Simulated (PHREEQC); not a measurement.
PHREEQC input (ion-association model, wateq4f.dat):

```
SOLUTION 1
  temp 20
  units mol/kgw
  pH 7 charge
  S(6) 0.17
  Ni 0.16
END
```

Output (species under 1e-12 mol/kgw left out):

```
Initial solution 1.

-----------------------------Solution composition------------------------------

	Elements           Molality       Moles

	Ni                1.600e-01   1.600e-01
	S(6)              1.700e-01   1.700e-01

----------------------------Description of solution----------------------------

                                       pH  =   2.265      Charge balance
                                       pe  =   4.000
                        Activity of water  =   0.996
                 Ionic strength (mol/kgw)  =   3.301e-01
                       Mass of water (kg)  =   1.000e+00
                 Total alkalinity (eq/kg)  =  -2.000e-02
                       Temperature (°C)  =  20.00
                  Electrical balance (eq)  =  -3.206e-10
 Percent error, 100*(Cat-|An|)/(Cat+|An|)  =  -0.00
                               Iterations  =  11
                                  Total H  = 1.110324e+02
                                  Total O  = 5.618622e+01

----------------------------Distribution of species----------------------------

                                               Log       Log       Log    mole V
   Species          Molality    Activity  Molality  Activity     Gamma  cm³/mol

   H+              6.965e-03   5.434e-03    -2.157    -2.265    -0.108      0.00
   OH-             1.862e-12   1.244e-12   -11.730   -11.905    -0.175     (0)
   H2O             5.551e+01   9.956e-01     1.744    -0.002     0.000     18.05
Ni            1.600e-01
   Ni+2            8.155e-02   2.364e-02    -1.089    -1.626    -0.538     (0)
   NiSO4           7.814e-02   8.431e-02    -1.107    -1.074     0.033     (0)
   Ni(SO4)2-2      3.119e-04   9.040e-05    -3.506    -4.044    -0.538     (0)
   NiOH+           5.698e-10   4.181e-10    -9.244    -9.379    -0.134     (0)
S(6)          1.700e-01
   SO4-2           7.820e-02   1.911e-02    -1.107    -1.719    -0.612     (0)
   NiSO4           7.814e-02   8.431e-02    -1.107    -1.074     0.033     (0)
   HSO4-           1.303e-02   9.074e-03    -1.885    -2.042    -0.157     (0)
   Ni(SO4)2-2      3.119e-04   9.040e-05    -3.506    -4.044    -0.538     (0)

------------------------------Saturation indices-------------------------------

  Phase               SI** log IAP   log K(293 K,   1 atm)

  Bunsenite        -9.85      2.90   12.75  NiO
  H2(g)           -12.53    -15.66   -3.13  H2
  H2O(g)           -1.64     -0.00    1.64  H2O
  Morenosite       -0.96     -3.36   -2.40  NiSO4:7H2O
  Ni(OH)2          -7.52      2.90   10.42  Ni(OH)2
  Ni4(OH)6SO4     -26.65      5.35   32.00  Ni4(OH)6SO4
  O2(g)           -59.86    -62.71   -2.85  O2
  Retgersite       -1.30     -3.36   -2.05  NiSO4:6H2O

**For a gas, SI = log10(fugacity). Fugacity = pressure * phi / 1 atm.
  For ideal gases, phi = 1.
```

This is a speciation only: nothing precipitates in the calculation. Rows of some solids may be left out of the saturation table. The pe isn't typed and stays at its default of 4, so the indices of metals, sulfur and redox gases mean little.
